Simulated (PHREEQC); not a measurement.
PHREEQC input (ion-association model, wateq4f.dat):

```
SOLUTION 1
  temp 25
  units mol/kgw
  pH 7 charge
  F 0.725
  Si 0.11
  B 0.00215
END
```

Output:

```
Initial solution 1.

-----------------------------Solution composition------------------------------

	Elements           Molality       Moles

	B                 2.150e-03   2.150e-03
	F                 7.250e-01   7.250e-01
	Si                1.100e-01   1.100e-01

----------------------------Description of solution----------------------------

                                       pH  =   0.761      Charge balance
                                       pe  =   4.000
                        Activity of water  =   0.993
                 Ionic strength (mol/kgw)  =   3.325e-01
                       Mass of water (kg)  =   1.000e+00
                 Total alkalinity (eq/kg)  =  -7.250e-01
                       Temperature (°C)  =  25.00
                  Electrical balance (eq)  =  -7.332e-12
 Percent error, 100*(Cat-|An|)/(Cat+|An|)  =  -0.00
                               Iterations  =  17
                                  Total H  = 1.112910e+02
                                  Total O  = 5.550624e+01

----------------------------Distribution of species----------------------------

                                               Log       Log       Log    mole V
   Species          Molality    Activity  Molality  Activity     Gamma  cm³/mol

   H+              2.225e-01   1.732e-01    -0.653    -0.761    -0.109      0.00
   OH-             8.628e-14   5.742e-14   -13.064   -13.241    -0.177     (0)
   H2O             5.551e+01   9.934e-01     1.744    -0.003     0.000     18.07
B             2.150e-03
   BF4-            2.132e-03   1.347e-03    -2.671    -2.871    -0.200     (0)
   BF3OH-          1.614e-05   1.019e-05    -4.792    -4.992    -0.200     (0)
   H3BO3           1.031e-06   1.113e-06    -5.987    -5.953     0.033     (0)
   BF2(OH)2-       4.537e-07   2.866e-07    -6.343    -6.543    -0.200     (0)
   BF(OH)3-        1.305e-10   8.245e-11    -9.884   -10.084    -0.200     (0)
   H2BO3-          5.856e-15   3.698e-15   -14.232   -14.432    -0.200     (0)
F             7.250e-01
   SiF6-2          1.100e-01   2.737e-02    -0.959    -1.563    -0.604     (0)
   HF              4.477e-02   4.833e-02    -1.349    -1.316     0.033     (0)
   H2F2            5.638e-03   6.086e-03    -2.249    -2.216     0.033     (0)
   BF4-            2.132e-03   1.347e-03    -2.671    -2.871    -0.200     (0)
   F-              2.796e-04   1.860e-04    -3.554    -3.730    -0.177     (0)
   HF2-            5.184e-05   3.450e-05    -4.285    -4.462    -0.177     (0)
   BF3OH-          1.614e-05   1.019e-05    -4.792    -4.992    -0.200     (0)
   BF2(OH)2-       4.537e-07   2.866e-07    -6.343    -6.543    -0.200     (0)
   BF(OH)3-        1.305e-10   8.245e-11    -9.884   -10.084    -0.200     (0)
H(0)          3.935e-13
   H2              1.967e-13   2.124e-13   -12.706   -12.673     0.033     (0)
O(0)          0.000e+00
   O2              0.000e+00   0.000e+00   -67.073   -67.040     0.033     (0)
Si            1.100e-01
   SiF6-2          1.100e-01   2.737e-02    -0.959    -1.563    -0.604     (0)
   H4SiO4          4.371e-07   4.719e-07    -6.359    -6.326     0.033     (0)
   H3SiO4-         5.906e-16   4.018e-16   -15.229   -15.396    -0.167     (0)
   H2SiO4-2        6.020e-28   1.578e-28   -27.220   -27.802    -0.582     (0)

------------------------------Saturation indices-------------------------------

  Phase               SI** log IAP   log K(298 K,   1 atm)

  Chalcedony       -2.77     -6.32   -3.55  SiO2
  Cristobalite     -2.73     -6.32   -3.59  SiO2
  H2(g)            -9.52    -12.67   -3.15  H2
  H2O(g)           -1.51     -0.00    1.51  H2O
  O2(g)           -64.15    -67.04   -2.89  O2
  Quartz           -2.34     -6.32   -3.98  SiO2
  Silicagel        -3.30     -6.32   -3.02  SiO2
  SiO2(a)          -3.61     -6.32   -2.71  SiO2

**For a gas, SI = log10(fugacity). Fugacity = pressure * phi / 1 atm.
  For ideal gases, phi = 1.
```

This is a speciation only: nothing precipitates in the calculation. SiF6-2 is the database's only silicon fluoride. Real BF4- forms and hydrolyses slowly; the run takes it at equilibrium. Rows of some solids may be left out of the saturation table. The pe isn't typed and stays at its default of 4, so the indices of metals, sulfur and redox gases mean little.
